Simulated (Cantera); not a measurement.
Reactions in the system Cl-H-N

Cantera with NASA thermochemical tables; ideal gases at 1 bar, condensed phases pure. Values are per mole of reaction as written; species without (g) are pure solids or liquids, kept so even where they would boil at 1 bar.

8 HCl(g) + 2 N(g) ⇌ 3 Cl₂(g) + 2 NH₄Cl

```tsv
T (K)	ΔH° (kJ)	ΔS° (J/K)	ΔG° (kJ)	log10 K
300	-836.0	-942.6	-553.2	96.32
498	-823.1	-913.1	-368.4	38.64
523	-822.7	-912.3	-345.6	34.52
548	-822.2	-911.3	-322.8	30.77
573	-821.5	-910.1	-300.0	27.35
598	-820.7	-908.8	-277.3	24.22
623	-819.8	-907.3	-254.6	21.35
648	-818.8	-905.6	-231.9	18.70
673	-817.6	-903.9	-209.3	16.25
698	-816.3	-902.0	-186.7	13.97
723	-814.9	-900.0	-164.2	11.86
```
